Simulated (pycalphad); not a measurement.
An equivalent pycalphad script:

```python
from pycalphad import Database, equilibrium, calculate, variables as v
import numpy as np
db = Database('COST507.tdb')
comps = ['AL', 'N', 'VA']
phases = ['ALN', 'FCC_A1', 'GAS', 'LIQUID']
eq = equilibrium(db, comps, phases, {v.X('N'): 0.0103, v.T: np.arange(1850, 499, -25), v.P: 101325, v.N: 1}, output=['HM', 'SM'])
```

All values are pycalphad results on the COST 507 light-alloy database (1999) (1 atm), not direct measurements. These are 1990s assessments: newer ones move some temperatures and phases. Amounts are mole fractions of atoms. Kinetics are ignored, which matters at the lower temperatures.

Results at three of the temperatures:

```
T = 1825.00 K, P = 101325 Pa, N = 1 mol of atoms
G = -114209 J/mol, H = 53448 J/mol, S = 91.87 J/(mol K)  (SER reference)
chemical potentials (J/mol): Al -112096, N -317291
phase             fraction      x(Al)       x(N)
LIQUID              0.9814     0.9990      0.001
ALN                 0.0186     0.5000     0.5000
```

```
T = 1300.00 K, P = 101325 Pa, N = 1 mol of atoms
G = -68637 J/mol, H = 36843 J/mol, S = 81.14 J/(mol K)  (SER reference)
chemical potentials (J/mol): Al -66073, N -314995
phase             fraction      x(Al)       x(N)
LIQUID              0.9805     0.9994   0.000553
ALN                 0.0195     0.5000     0.5000
```

```
T = 775.00 K, P = 101325 Pa, N = 1 mol of atoms
G = -31755 J/mol, H = 9711 J/mol, S = 53.50 J/(mol K)  (SER reference)
chemical potentials (J/mol): Al -28811, N -314665
phase             fraction      x(Al)       x(N)
FCC_A1              0.9794     1.0000      1e-14
ALN                 0.0206     0.5000     0.5000
```

Changes of the phase set, refined by bisection:

```csv
T (°C),phases above,phases below
660.2,ALN + LIQUID,ALN + FCC_A1
```

Database names, with the compositions (at.%) that they take in these runs: ALN: Al 50 N 50. FCC_A1 is fcc.
